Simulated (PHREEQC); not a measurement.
Reverse-osmosis permeate

A made-up water analysis in mmol/kgw, 20 °C, pH 6.69, pe 8.8:

| constituent | mmol/kgw |
|---|---|
| Na | 0.221 |
| K | 0.0203 |
| Ca | 0.126 |
| Mg | 0.00486 |
| Cl | 0.169 |
| S(6) | 0.129 |
| Alkalinity (meq/kgw) | 0.0743 |
| O(0) (counted as O atoms) | 0.000969 |
| Sr | 0.00301 |
| Br | 0.000257 |
| Pb | 6.27e-05 |
| Li | 0.0153 |

Valence states are taken as typed.

Computed with PHREEQC (ion-association model, phreeqc.dat).

Each row changes one thing in this solution. This is a speciation only: nothing precipitates in the calculation.

```csv
case,HCO3- (mol/kgw),CO2 (mol/kgw),CaSO4 (mol/kgw),NaSO4- (mol/kgw),MgSO4 (mol/kgw),CaHCO3+ (mol/kgw),SI of Pb(OH)2 (Pb(OH)2),SI of Celestite (SrSO4)
as made,7.43e-5,3.54e-5,2.10e-6,1.20e-7,9.69e-8,9.53e-8,-2.36,-2.90
pH from 6.69 to 7.19 at the same alkalinity,7.40e-5,1.12e-5,2.10e-6,1.20e-7,9.69e-8,9.49e-8,-1.53,-2.90
Li from 0.0153 to 0.00765 mmol/kgw,7.43e-5,3.54e-5,2.10e-6,1.20e-7,9.69e-8,9.53e-8,-2.36,-2.90
all concentrations times 4 at the same typed pH,0.000295,0.000137,2.50e-5,1.65e-6,1.15e-6,1.31e-6,-2.00,-1.83
Br from 0.000257 to 0.000129 mmol/kgw,7.43e-5,3.54e-5,2.10e-6,1.20e-7,9.69e-8,9.53e-8,-2.36,-2.90
```
